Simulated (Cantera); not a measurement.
Cantera run:

```python
import numpy as np
import cantera as ct

gas_names = """
    O2 N2
""".split()
cond_names = """
    V(cr) VN(s) VO(s) V2O3(s) V2O4(II) V2O5(L)
""".split()


# ... load() reads the species with a 1 bar reference pressure and builds the phases ...
species = {s.name: s for s in load("nasa_gas.yaml", gas_names) + load("nasa_condensed.yaml", cond_names)}
T = 1750
g = {n: (s.thermo.h(T) - T * s.thermo.s(T)) / (ct.gas_constant * T * np.log(10)) for n, s in species.items()}
valid = cond_names  # the entries whose range holds T


def stable(la, lb):
    # potentials (over RT ln 10) of the two non-metals from log10 p(O2) and log10 p(N2) in bar
    mu = {}
    mu["O"] = (g["O2"] + la) / 2
    mu["N"] = (g["N2"] + lb) / 2
    cost = {}
    for n in valid:
        c = species[n].composition
        cost[n] = (g[n] - sum(c.get(e, 0) * m for e, m in mu.items())) / c["V"]
    return min(cost, key=cost.get)


results = []
for lb in [0, -1.5, -3, -4.5, -6, -7.5, -9, -10.5, -12]:
    row = [stable(la, lb) for la in [-13, -12, -11, -10, -9, -8, -7, -6, -5, -4, -3, -2, -1, 0]]
    results.append(row)
    print(f"{lb:6.1f}  " + " ".join(f"{valid.index(n):x}" for n in row))
print("key: " + ", ".join(f"{i:x} {n}" for i, n in enumerate(valid)))
```

It prints:

```
   0.0  1 3 3 3 3 3 3 3 3 4 4 4 4 5
  -1.5  2 3 3 3 3 3 3 3 3 4 4 4 4 5
  -3.0  2 3 3 3 3 3 3 3 3 4 4 4 4 5
  -4.5  2 3 3 3 3 3 3 3 3 4 4 4 4 5
  -6.0  2 3 3 3 3 3 3 3 3 4 4 4 4 5
  -7.5  2 3 3 3 3 3 3 3 3 4 4 4 4 5
  -9.0  2 3 3 3 3 3 3 3 3 4 4 4 4 5
 -10.5  2 3 3 3 3 3 3 3 3 4 4 4 4 5
 -12.0  2 3 3 3 3 3 3 3 3 4 4 4 4 5
key: 0 V(cr), 1 VN(s), 2 VO(s), 3 V2O3(s), 4 V2O4(II), 5 V2O5(L)
```

Cantera with NASA thermochemical tables; ideal gases at 1 bar, condensed phases pure. VN, VO: taken at fixed stoichiometry. Not in the tables: V3O5 to V6O13, V2N.
